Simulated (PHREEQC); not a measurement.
0.026 g of hydrous ferric oxide (600 m²/g; 0.2 weak and 0.005 strong sites per Fe, Dzombak-Morel constants, diffuse double layer) in 1 kg of water with 0.001 mol/kgw of an inert sodium salt and 0.00013 mmol/kgw NaAsO2 and 0.00015 mmol/kgw Na2HAsO4, at 25 °C; the pH is set by adding NaOH or the inert anion's acid. The system is closed to oxygen. CO2 from the air is kept out. No solid was allowed to form.

The series has 17 steps of pH, from 4 to 10.

Model: ion-association model, wateq4f.dat, run in PHREEQC.

Question: Near which pH is half of the As sorbed, and on which side is more sorbed?

Answer: Near pH 9.3, with more sorbed at lower pH.

Question: Near which pH is half of the As sorbed, and on which side is more sorbed?

Answer: Near pH 9.3, with more sorbed at lower pH.
